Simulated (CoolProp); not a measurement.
R1234yf at 293.15 K and 18.9 MPa flows at 0.86 m/s in a round tube of 25 mm bore and 1.5 µm roughness, fully developed (64/Re and Nu = 3.66 if laminar; Colebrook and Gnielinski if turbulent). Each further row changes one setting.

The numbers come from the reference Helmholtz-energy equation of state, Lemmon 2022 in CoolProp.

| case | Reynolds number | Darcy friction factor | pressure drop (Pa/m) | heat-transfer coefficient (W/(m² K)) | mass flow (kg/h) |
|---|---|---|---|---|---|
| as stated | ? | 0.0178 | ? | ? | ? |
| velocity 1.72 m/s | 233000 | ? | 1110 | 2870 | ? |
| diameter 50 mm | 233000 | ? | 137 | 1410 | 7270 |

Q: What belongs in the gaps?

A: 
- as stated, Reynolds number: 116000
- as stated, pressure drop (Pa/m): 314
- as stated, heat-transfer coefficient (W/(m² K)): 1570
- as stated, mass flow (kg/h): 1820
- velocity 1.72 m/s, Darcy friction factor: 0.0157
- velocity 1.72 m/s, mass flow (kg/h): 3630
- diameter 50 mm, Darcy friction factor: 0.0154

Viscosity comes from a separate model (Bell 2016), an estimate that may be off by 10 % or more. Thermal conductivity comes from a separate model (Perkins 2011).
